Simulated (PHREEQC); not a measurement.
# Polishing slurry liquid (model solution)

Dissolve 0.0043 mol/kgw H2SO4, 7.9e-06 mol/kgw H4SiO4 and 0.0021 mol/kgw KH2PO4 at 75 °C. Closed to the air; pH follows from the charge balance.

The numbers come from PHREEQC with the ion-association model, phreeqc.dat.

Problem. Give the saturation index SI = log(IAP/K) of SiO2(a) (SiO2), Chalcedony (SiO2), Quartz (SiO2), before anything precipitates. Which could form?

Solution. SiO2(a) -2.74; Chalcedony -2.05; Quartz -1.75. All of them are undersaturated. (pH 2.33.)

Away from 25 °C the constants follow the database's enthalpies or fits; those with neither stay at their 25 °C values.

A positive SI says that a solid can form, not how fast.
